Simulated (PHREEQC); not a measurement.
PHREEQC input (ion-association model, phreeqc.dat):

```
SOLUTION 1
  temp 85
  units mol/kgw
  pH 7 charge
  Na 0.057
  Si 0.00019
  C(4) 1 CO2(g) -3.4
END
```

Output (species under 1e-12 mol/kgw left out):

```
Initial solution 1.

-----------------------------Solution composition------------------------------

	Elements           Molality       Moles

	C(4)              3.241e-02   3.241e-02  Equilibrium with CO2(g)
	Na                5.700e-02   5.700e-02
	Si                1.900e-04   1.900e-04

----------------------------Description of solution----------------------------

                                       pH  =   9.561      Charge balance
                                       pe  =   4.000
    Specific Conductance (µS/cm,  85°C)  = 8290
                        Density (g/cm³)  =   0.97162
                               Volume (L)  =   1.03261
                        Activity of water  =   0.999
                 Ionic strength (mol/kgw)  =   4.307e-02
                       Mass of water (kg)  =   1.000e+00
                 Total alkalinity (eq/kg)  =   5.700e-02
                       Total CO2 (mol/kg)  =   3.241e-02
                       Temperature (°C)  =  85.00
                  Electrical balance (eq)  =   6.230e-13
 Percent error, 100*(Cat-|An|)/(Cat+|An|)  =   0.00
                               Iterations  =  12
                                  Total H  = 1.110239e+02
                                  Total O  = 5.560565e+01

----------------------------Distribution of species----------------------------

                                               Log       Log       Log    mole V
   Species          Molality    Activity  Molality  Activity     Gamma  cm³/mol

   OH-             1.452e-03   1.164e-03    -2.838    -2.934    -0.096     -4.57
   H+              3.255e-10   2.749e-10    -9.487    -9.561    -0.073      0.00
   H2O             5.551e+01   9.988e-01     1.744    -0.001     0.000     18.60
C(4)          3.241e-02
   NaCO3-          1.842e-02   1.491e-02    -1.735    -1.827    -0.092     -0.84
   HCO3-           9.302e-03   7.615e-03    -2.031    -2.118    -0.087     25.72
   CO3-2           4.585e-03   2.059e-03    -2.339    -2.686    -0.348     -9.12
   NaHCO3          1.000e-04   1.010e-04    -4.000    -3.996     0.004      1.80
   CO2             4.721e-06   4.768e-06    -5.326    -5.322     0.004     37.74
   (CO2)2          1.693e-12   1.710e-12   -11.771   -11.767     0.004     75.48
Na            5.700e-02
   Na+             3.848e-02   3.130e-02    -1.415    -1.504    -0.090      0.40
   NaCO3-          1.842e-02   1.491e-02    -1.735    -1.827    -0.092     -0.84
   NaHCO3          1.000e-04   1.010e-04    -4.000    -3.996     0.004      1.80
Si            1.900e-04
   H3SiO4-         1.406e-04   1.133e-04    -3.852    -3.946    -0.094     27.44
   H4SiO4          4.847e-05   4.895e-05    -4.315    -4.310     0.004     49.23
   H2SiO4-2        9.711e-07   4.361e-07    -6.013    -6.360    -0.348     (0)

------------------------------Saturation indices-------------------------------

  Phase               SI** log IAP   log K(358 K,   1 atm)

  Chalcedony       -1.34     -4.31   -2.97  SiO2
  CO2(g)           -3.40     -5.32   -1.92  CO2	 Pressure   0.0 atm, phi 1.000
  H2(g)           -27.36    -30.49   -3.12  H2
  H2O(g)           -0.25     -0.00    0.25  H2O
  O2(g)           -12.18    -15.29   -3.11  O2
  Quartz           -1.06     -4.31   -3.24  SiO2
  SiO2(a)          -2.01     -4.31   -2.30  SiO2

**For a gas, SI = log10(fugacity). Fugacity = pressure * phi / 1 atm.
  For ideal gases, phi = 1.
```

This is a speciation only: nothing precipitates in the calculation. Species that the database lacks are ignored. At this temperature some constants are extrapolated from 25 °C, and those without enthalpy data are left unchanged. Rows of some solids may be left out of the saturation table. The pe isn't typed and stays at its default of 4, so the indices of metals, sulfur and redox gases mean little. Solids whose constants lack an enthalpy keep their 25 °C log K in the table.
